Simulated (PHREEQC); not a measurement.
A solution holds 0.008 mol NaOH, 0.00031 mol MgSO4 and 0.00027 mol LiCl per kg of water, at 25 °C. Closed to the air; pH follows from the charge balance.

The numbers come from PHREEQC with the ion-association model, wateq4f.dat.

The ionic strength comes out as 0.00908 mol/kgw. What activity coefficients do Na+, Mg+2, Li+, NaSO4-, OH- get?

Na+ 0.91, Mg+2 0.69, Li+ 0.91, NaSO4- 0.91, OH- 0.90.

No solid was allowed to form. Examples of supersaturated solids here: Brucite. Others may be too. Species that the database lacks are ignored.
